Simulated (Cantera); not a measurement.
A Cantera script and what it prints.

```python
import numpy as np
import cantera as ct

gas_names = [...]  # 93 gases of nasa_gas.yaml made of C, H, N, Ti
cond_names = """
    C(gr) C6H6(L) C7H8(L) C8H18(L),n-octa Ti(a) Ti(b) Ti(L) TiC(s) TiC(L) TiN(s) TiN(L)
""".split()


# ... load() reads the species with a 1 bar reference pressure and builds the phases ...
atoms = {
    'TiN': {'Ti': 1, 'N': 1},
    'C': {'C': 1},
    'H2': {'H': 2},
}
top_T = {'C(gr)': 4500}  # K; cautious upper limits of use, not melting points


# ... equilibrate(T, P, feed) seeds the gas with the atoms and calls Mixture.equilibrate('TP', solver="vcs", rtol=1e-11, max_steps=5000) ...
results = []
feed = {'TiN': 1, 'C': 0.027, 'H2': 4.6}  # mol
P = 11  # Pa
for T in [2025, 2100, 2175, 2250, 2325, 2400, 2475]:
    mix = equilibrate(T, P, feed)
    results.append((T, P, feed, dict(zip(mix.species_names, mix.species_moles))))

top = {s: max(r[3][s] / sum(r[3][g] for g in gas_names) for r in results) for s in gas_names}
cols = sorted((s for s in top if top[s] > 1e-05), key=lambda s: -top[s])[:7]
seen = [c for c in cond_names if any(r[3].get(c, 0) > 1e-12 for r in results)]
print("log10 of partial pressures in bar; condensed amounts in mol")
print(f"{'T/K':>10s}" + "".join(f"{s[:9]:>10s}" for s in cols + seen))
for T, P, feed, n in results:
    ng = sum(n[g] for g in gas_names)
    print(f"{T:10.4g}" + "".join(f"{np.log10(max(n[s] / ng * P / 1e5, 1e-99)):10.3f}" for s in cols)
          + "".join(f"{n.get(c, 0):10.4g}" for c in seen))
```

It prints:

```
log10 of partial pressures in bar; condensed amounts in mol
       T/K        H2         H        Ti        N2       HCN        CN         C    TiC(s)    TiN(s)
      2025    -4.053    -4.742    -5.697    -5.889    -9.973   -12.266   -13.499   0.02699    0.8783
      2100    -4.135    -4.574    -5.189    -5.457    -9.594   -11.566   -12.755   0.02699    0.6293
      2175    -4.282    -4.452    -4.830    -5.119    -9.194   -10.833   -11.948   0.02695         0
      2250    -4.384    -4.321    -4.860    -5.149    -8.612    -9.958   -10.832    0.0268         0
      2325    -4.520    -4.219    -4.893    -5.183    -8.086    -9.138    -9.783   0.02624         0
      2400    -4.692    -4.145    -4.924    -5.216    -7.617    -8.370    -8.801   0.02429         0
      2475    -4.896    -4.096    -4.947    -5.244    -7.202    -7.655    -7.885   0.01728         0
```

Cantera equilibrium calculation (NASA polynomials, part measured and part estimated; ideal gas, pure solids and liquids). Mutual solubility and eutectic melting of coexisting phases are not modelled. TiN, TiC: taken at fixed stoichiometry. Condensed phases not in the tables: solid solutions among these carbides, nitrides and lower oxides.
